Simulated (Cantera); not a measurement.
Predominance diagram of Fe at 1550 K against the partial pressures of O2 and SO2 (log10, bar). Source: NASA polynomial tables (part measured, part estimated), evaluated in Cantera. Candidates: Fe(γ), FeO(s), FeS(l), Fe2O3(s), Fe3O4(s). Only these pure phases compete in this equilibrium. FeO, FeS: taken at fixed stoichiometry.

Q: Which phase is stable at these pairs, and which metal-bearing vapour leads over it? (-6.2, -14.7); (-4.3, -1.3); (-3.8, -1.3); (-7.6, -8); (-3.3, -10.7); (-2.4, 0); (-3.8, -10.7)

A: 
```
log p(O2)  log p(SO2)     phase  chief vapour  log p (bar)
---------  ----------  --------  ------------  -----------
-6.2            -14.7  Fe3O4(s)           FeO         -9.2
-4.3             -1.3  Fe3O4(s)           FeO         -9.6
-3.8             -1.3  Fe3O4(s)           FeO         -9.6
-7.6               -8    FeO(s)            Fe         -8.4
-3.3            -10.7  Fe3O4(s)           FeO         -9.7
-2.4                0  Fe3O4(s)           FeO         -9.9
-3.8            -10.7  Fe3O4(s)           FeO         -9.6
```
